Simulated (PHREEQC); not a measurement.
Solution (25 °C): 0.0021 mol Cu(BF4)2 and 0.001 mol H2SO4 per kg of water. Closed to the air; pH follows from the charge balance.

Equilibrium calculation in PHREEQC: ion-association model, wateq4f.dat.

Question: Give the saturation index SI = log(IAP/K) of Tenorite (CuO), Chalcanthite (CuSO4:5H2O), CuF2:2H2O (CuF2:2H2O), before anything precipitates. Which could form?

Answer: Tenorite -5.08; Chalcanthite -3.53; CuF2:2H2O -4.22. All of them are undersaturated. (pH 2.71.)

Real BF4- forms and hydrolyses slowly; the run takes it at equilibrium.
